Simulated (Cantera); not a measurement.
A perfectly stirred reactor is fed with C2H4 : O2 : N2 = 1 : 5.26 : 19.8 (molar parts), equivalence ratio 0.57, at 1.97 atm; it is adiabatic with a 300 K inlet, and is followed from long to short residence time, starting on the burning branch (τ in s: 0.024, 0.011, 0.0051, 0.0024, 0.0011, 0.00051, 0.00023, 0.00011, 5e-05).

Cantera simulation using GRI-Mech 3.0 (53 species, 325 reactions); the numbers are that mechanism's predictions, not measurements. GRI-Mech 3.0 was tuned for natural gas; its chemistry of ethylene as a main component is partial and can be far from experiment.

Predict: blow-out, bracketed by the residence times tried; x(C2H4) at τ = 24.0 ms; x(O2) at τ = 24.0 ms; x(CO2) at τ = 24.0 ms; x(NO) at τ = 24.0 ms; x(CH2) at τ = 24.0 ms; x(C2H4) at τ = 1.10 ms; x(O2) at τ = 1.10 ms; x(CO2) at τ = 1.10 ms; x(NO) at τ = 1.10 ms; x(CH2) at τ = 1.10 ms.


```
Property                                                                         Value
------------------------------------------------  ------------------------------------
blow-out, bracketed by the residence times tried  burning at 0.230 ms, out at 0.110 ms
x(C2H4) at τ = 24.0 ms                                                         1.21e-5
x(O2) at τ = 24.0 ms                                                            0.0868
x(CO2) at τ = 24.0 ms                                                           0.0758
x(NO) at τ = 24.0 ms                                                           1.60e-5
x(CH2) at τ = 24.0 ms                                                          2.71e-8
x(C2H4) at τ = 1.10 ms                                                         7.33e-5
x(O2) at τ = 1.10 ms                                                            0.0887
x(CO2) at τ = 1.10 ms                                                           0.0703
x(NO) at τ = 1.10 ms                                                           7.76e-6
x(CH2) at τ = 1.10 ms                                                          5.02e-7
```
